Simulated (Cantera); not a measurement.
A closed system holds: 1 mol acetone, 1.8 mol H2, 0.35 mol N2, 0.49 mol CO2, at 10.0 mbar.

Method: chemical equilibrium by Gibbs-energy minimisation in Cantera with the NASA 1993 tables (ideal gas, pure condensed phases). Candidate condensed phases: C, C6H6, C7H8, C8H18, H2O; 136 gas species. The feed counts by its element totals alone. Rates play no part. All values below are at 2600 °C.

Base state: H 0.501, H2 0.227, CO 0.205, N2 0.0275, HCN 0.0126, C2H2 (acetylene) 0.00961, C3 0.00757, C2H 0.00301 (mole fractions); condensed: C(graphite).

Task: What changes in the equilibrium state with this change: acetone replaced by CH3OH?

Result: 
| species | before | after |
|---|---|---|
| H | 0.501 | 0.488 |
| H2 | 0.227 | 0.216 |
| CO | 0.205 | 0.189 |
| H2O | 5.10e-9 | 0.0220 |
| O | 4.63e-9 | 0.0211 |
| N2 | 0.0275 | 0.0448 |
| OH | 3.37e-9 | 0.0149 |
| HCN | 0.0126 | 3.17e-9 |
| C2H2 (acetylene) | 0.00961 | <1e-9 |
| C3 | 0.00757 | <1e-9 |
| C2H | 0.00301 | <1e-9 |
| C(graphite), mol | 0.838 | 0 |

Task: What changes in the equilibrium state with this change: CO2 from 0.49 to 5.3 mol?

Result: 
```
species            before   after
----------------  -------  ------
CO                  0.205   0.440
H                   0.501   0.292
H2                  0.227  0.0770
CO2                 <1e-9  0.0228
O                 4.63e-9  0.0763
HCN                0.0126   <1e-9
O2                  <1e-9  0.0113
OH                3.37e-9  0.0324
H2O               5.10e-9  0.0285
N2                 0.0275  0.0188
C2H2 (acetylene)  0.00961   <1e-9
C3                0.00757   <1e-9
C2H               0.00301   <1e-9
CN                0.00252   <1e-9
HNC               0.00214   <1e-9
C(graphite), mol    0.838       0
```
